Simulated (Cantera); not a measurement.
Standard-state values (1 bar) from the NASA 1993 polynomials, evaluated with Cantera. Values are per mole of reaction as written; species without (g) are pure solids or liquids, kept so even where they would boil at 1 bar.

2 F(g) + H(g) + K(g) → KHF2, with ΔH° = -1397.1 kJ and ΔS° = -488.5 J/K at 300 K.

### Question
How far is the shortcut ΔG° ≈ ΔH°(300 K) − T·ΔS°(300 K) from the full temperature-dependent value at 600, 800, 1000, 1200, 1400 K?

### Answer
```json
[
 {"T (K)": "600", "shortcut (kJ)": "-1104.0", "full (kJ)": "-1108.2", "difference (kJ)": "4.2", "difference in log10 K": "-0.37", "condensed phases": "KHF2(l)"},
 {"T (K)": "800", "shortcut (kJ)": "-1006.3", "full (kJ)": "-1019.1", "difference (kJ)": "12.8", "difference in log10 K": "-0.84", "condensed phases": "KHF2(l)"},
 {"T (K)": "1000", "shortcut (kJ)": "-908.6", "full (kJ)": "-931.0", "difference (kJ)": "22.5", "difference in log10 K": "-1.17", "condensed phases": "KHF2(l)"},
 {"T (K)": "1200", "shortcut (kJ)": "-810.9", "full (kJ)": "-843.8", "difference (kJ)": "32.9", "difference in log10 K": "-1.43", "condensed phases": "KHF2(l)"},
 {"T (K)": "1400", "shortcut (kJ)": "-713.2", "full (kJ)": "-757.2", "difference (kJ)": "44.1", "difference in log10 K": "-1.64", "condensed phases": "KHF2(l)"}
]
```
The shortcut ignores heat capacities and the phase changes listed.
